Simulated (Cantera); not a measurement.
Input (Python, Cantera) and output of one run.

```python
import numpy as np
import cantera as ct

gas_names = [...]  # 93 gases of nasa_gas.yaml made of C, H, N, Ti
cond_names = """
    C(gr) C6H6(L) C7H8(L) C8H18(L),n-octa Ti(a) Ti(b) Ti(L) TiC(s) TiC(L) TiN(s) TiN(L)
""".split()


# ... load() reads the species with a 1 bar reference pressure and builds the phases ...
atoms = {
    'Ti(NMe2)4': {'Ti': 1, 'C': 8, 'H': 24, 'N': 4},
    'N2': {'N': 2},
}
top_T = {'C(gr)': 4500}  # K; cautious upper limits of use, not melting points


# ... equilibrate(T, P, feed) seeds the gas with the atoms and calls Mixture.equilibrate('TP', solver="vcs", rtol=1e-11, max_steps=5000) ...
results = []
feed = {'Ti(NMe2)4': 1, 'N2': 3.5}  # mol
T = 2200  # K
P = 7100  # Pa
mix = equilibrate(T, P, feed)
results.append((T, P, feed, dict(zip(mix.species_names, mix.species_moles))))
print(gas.report(threshold=0.0001))
for i in range(1, mix.n_phases):
    print(f"{mix.phase(i).name:16s} {mix.phase_moles(i):12.5e} mol")
```

It prints:

```
       temperature   2200 K
          pressure   7100 Pa
           density   0.0040041 kg/m^3
  mean mol. weight   10.316 kg/kmol
   phase of matter   gas

                          1 kg             1 kmol
                     ---------------   ---------------
          enthalpy        6.5379e+06        6.7443e+07  J
   internal energy        4.7647e+06        4.9152e+07  J
           entropy             23343        2.4081e+05  J/K
    Gibbs function       -4.4818e+07       -4.6233e+08  J
 heat capacity c_p            3440.6             35493  J/K
 heat capacity c_v            2634.6             27178  J/K

                      mass frac. Y      mole frac. X     chem. pot. / RT
                     ---------------   ---------------   ---------------
    C2H2,acetylene         0.0042832         0.0016969           -28.791
                 H         0.0016807            0.0172           -11.423
               HCN          0.035436          0.013526           -29.946
               HNC         0.0027994         0.0010685           -29.946
                H2           0.12941            0.6622           -22.846
                N2           0.82631           0.30428           -31.101
     [  +87 minor]        8.2796e-05        3.2899e-05

C(gr)             6.68172e+00 mol
Ti(L)             0.00000e+00 mol
TiC(s)            9.99994e-01 mol
TiN(s)            0.00000e+00 mol
```

These are equilibrium values from Cantera (NASA tables, ideal gas, pure condensed phases), not measurements of a reactor. The feed counts by its element totals alone. TiC: taken at fixed stoichiometry.
